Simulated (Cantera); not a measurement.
## Reactions in the system H-N-Nb-O

Standard-state values (1 bar) from the NASA 1993 polynomials, evaluated with Cantera. Values are per mole of reaction as written; species without (g) are pure solids or liquids, kept so even where they would boil at 1 bar. NbO: taken at fixed stoichiometry.

2 N(g) + 3 H2O(g) + 2 NbO ⇌ 2 NH3(g) + Nb2O5

```json
[
 {"T (K)": "300", "ΔH° (kJ)": "-1372.0", "ΔS° (J/K)": "-442.4", "ΔG° (kJ)": "-1239.3", "log10 K": "215.78", "condensed phases": "NbO(s), Nb2O5(s)"},
 {"T (K)": "2023", "ΔH° (kJ)": "-1232.9", "ΔS° (J/K)": "-362.7", "ΔG° (kJ)": "-499.2", "log10 K": "12.89", "condensed phases": "NbO(s), Nb2O5(l)"},
 {"T (K)": "2048", "ΔH° (kJ)": "-1231.2", "ΔS° (J/K)": "-361.8", "ΔG° (kJ)": "-490.1", "log10 K": "12.50", "condensed phases": "NbO(s), Nb2O5(l)"},
 {"T (K)": "2073", "ΔH° (kJ)": "-1229.5", "ΔS° (J/K)": "-361.0", "ΔG° (kJ)": "-481.1", "log10 K": "12.12", "condensed phases": "NbO(s), Nb2O5(l)"},
 {"T (K)": "2098", "ΔH° (kJ)": "-1227.8", "ΔS° (J/K)": "-360.2", "ΔG° (kJ)": "-472.1", "log10 K": "11.75", "condensed phases": "NbO(s), Nb2O5(l)"},
 {"T (K)": "2123", "ΔH° (kJ)": "-1226.1", "ΔS° (J/K)": "-359.4", "ΔG° (kJ)": "-463.1", "log10 K": "11.39", "condensed phases": "NbO(s), Nb2O5(l)"}
]
```
